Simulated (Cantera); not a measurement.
Input: 1 mol C₂H₄, 8.5 mol H₂, 13 mol N₂, 0.034 mol O₂, at 1398 K and 9.80 mbar.

Method: chemical equilibrium by Gibbs-energy minimisation in Cantera with the NASA 1993 tables (ideal gas, pure condensed phases). Kinetics and transport are ignored.

```json
[
 {"species": "N₂", "before": "0.551", "after": "0.551"},
 {"species": "H₂", "before": "0.445", "after": "0.444"},
 {"species": "CO", "before": "0.00289", "after": "0.00288"},
 {"species": "HCN", "before": "0.000242", "after": "0.00158"},
 {"species": "H", "before": "3.19e-5", "after": "0.000782"},
 {"species": "C₂H₂ (acetylene)", "before": "1.09e-6", "after": "2.58e-5"},
 {"species": "HNC", "before": "2.86e-6", "after": "4.42e-5"},
 {"species": "C(graphite), mol", "before": "1.93", "after": "1.89"}
]
```
Gas species are given as mole fractions.

**Question.** What was changed between the two runs?
A) temperature from 1398 K to 1675 K
B) O₂ from 0.034 to 0.0081 mol
C) temperature from 1398 K to 675 K
D) temperature from 1398 K to 2450 K

**Answer.** A, temperature from 1398 K to 1675 K
